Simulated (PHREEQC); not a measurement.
PHREEQC input (ion-association model, wateq4f.dat):

```
SOLUTION 1
  temp 55
  units mmol/kgw
  pH 7 charge
  S(6) 19.2
  Zn 17
  Mg 2.2
  Cl 4.48
  Na 4.1
END
```

Output (species under 1e-08 mol/kgw left out):

```
Initial solution 1.

-----------------------------Solution composition------------------------------

	Elements           Molality       Moles

	Cl                4.480e-03   4.480e-03
	Mg                2.200e-03   2.200e-03
	Na                4.100e-03   4.100e-03
	S(6)              1.920e-02   1.920e-02
	Zn                1.700e-02   1.700e-02

----------------------------Description of solution----------------------------

                                       pH  =   3.789      Charge balance
                                       pe  =   4.000
                        Activity of water  =   0.999
                 Ionic strength (mol/kgw)  =   4.877e-02
                       Mass of water (kg)  =   1.000e+00
                 Total alkalinity (eq/kg)  =  -3.800e-04
                       Temperature (°C)  =  55.00
                  Electrical balance (eq)  =   1.975e-15
 Percent error, 100*(Cat-|An|)/(Cat+|An|)  =   0.00
                               Iterations  =   8
                                  Total H  = 1.110128e+02
                                  Total O  = 5.558302e+01

----------------------------Distribution of species----------------------------

                                               Log       Log       Log    mole V
   Species          Molality    Activity  Molality  Activity     Gamma  cm³/mol

   H+              1.917e-04   1.625e-04    -3.717    -3.789    -0.072      0.00
   H2O             5.551e+01   9.993e-01     1.744    -0.000     0.000     18.28
Cl            4.480e-03
   Cl-             4.299e-03   3.462e-03    -2.367    -2.461    -0.094     (0)
   ZnCl+           1.797e-04   1.454e-04    -3.745    -3.837    -0.092     (0)
   ZnCl2           5.814e-07   5.880e-07    -6.236    -6.231     0.005     (0)
Mg            2.200e-03
   MgSO4           1.117e-03   1.129e-03    -2.952    -2.947     0.005     (0)
   Mg+2            1.083e-03   5.069e-04    -2.965    -3.295    -0.330     (0)
Na            4.100e-03
   Na+             3.989e-03   3.254e-03    -2.399    -2.488    -0.088     (0)
   NaSO4-          1.111e-04   9.129e-05    -3.954    -4.040    -0.085     (0)
S(6)          1.920e-02
   SO4-2           1.056e-02   4.710e-03    -1.976    -2.327    -0.351     (0)
   ZnSO4           6.317e-03   6.388e-03    -2.199    -2.195     0.005     (0)
   MgSO4           1.117e-03   1.129e-03    -2.952    -2.947     0.005     (0)
   Zn(SO4)2-2      4.534e-04   1.983e-04    -3.344    -3.703    -0.359     (0)
   HSO4-           1.887e-04   1.535e-04    -3.724    -3.814    -0.090     (0)
   NaSO4-          1.111e-04   9.129e-05    -3.954    -4.040    -0.085     (0)
Zn            1.700e-02
   Zn+2            1.005e-02   4.691e-03    -1.998    -2.329    -0.331     (0)
   ZnSO4           6.317e-03   6.388e-03    -2.199    -2.195     0.005     (0)
   Zn(SO4)2-2      4.534e-04   1.983e-04    -3.344    -3.703    -0.359     (0)
   ZnCl+           1.797e-04   1.454e-04    -3.745    -3.837    -0.092     (0)
   ZnCl2           5.814e-07   5.880e-07    -6.236    -6.231     0.005     (0)
   ZnOH+           3.075e-07   2.501e-07    -6.512    -6.602    -0.090     (0)

------------------------------Saturation indices-------------------------------

  Phase               SI** log IAP   log K(328 K,   1 atm)

  Bianchite        -2.88     -4.66   -1.78  ZnSO4:6H2O
  Brucite         -10.74      4.28   15.02  Mg(OH)2
  Epsomite         -3.67     -5.62   -1.95  MgSO4:7H2O
  Goslarite        -2.92     -4.66   -1.74  ZnSO4:7H2O
  H2(g)           -15.58    -18.85   -3.27  H2
  H2O(g)           -0.81     -0.00    0.80  H2O
  Halite           -6.59     -4.95    1.64  NaCl
  Mirabilite       -7.46     -7.31    0.16  Na2SO4:10H2O
  O2(g)           -42.84    -45.89   -3.05  O2
  Thenardite       -7.08     -7.30   -0.22  Na2SO4
  Zincite(c)       -4.43      5.25    9.68  ZnO
  Zincosite        -6.38     -4.66    1.72  ZnSO4
  Zn(OH)2-a        -7.20      5.25   12.45  Zn(OH)2
  Zn(OH)2-b        -6.50      5.25   11.75  Zn(OH)2
  Zn(OH)2-c        -6.95      5.25   12.20  Zn(OH)2
  Zn(OH)2-e        -6.25      5.25   11.50  Zn(OH)2
  Zn(OH)2-g        -6.46      5.25   11.71  Zn(OH)2
  Zn2(OH)2SO4      -6.91      0.59    7.50  Zn2(OH)2SO4
  Zn2(OH)3Cl      -10.95      4.25   15.20  Zn2(OH)3Cl
  Zn3O(SO4)2      -18.93     -4.06   14.87  ZnO:2ZnSO4
  Zn4(OH)6SO4     -17.31     11.09   28.40  Zn4(OH)6SO4
  Zn5(OH)8Cl2     -24.75     13.75   38.50  Zn5(OH)8Cl2
  ZnCl2           -13.11     -7.25    5.86  ZnCl2
  ZnMetal         -33.62    -10.33   23.29  Zn
  ZnO(a)           -6.06      5.25   11.31  ZnO
  ZnSO4:H2O        -3.37     -4.66   -1.28  ZnSO4:H2O

**For a gas, SI = log10(fugacity). Fugacity = pressure * phi / 1 atm.
  For ideal gases, phi = 1.
```

Precipitation was switched off in this run. Away from 25 °C the constants follow the database's enthalpies or fits; those with neither stay at their 25 °C values. Rows of some solids may be left out of the saturation table. The pe isn't typed and stays at its default of 4, so the indices of metals, sulfur and redox gases mean little. Solids whose constants lack an enthalpy keep their 25 °C log K in the table.
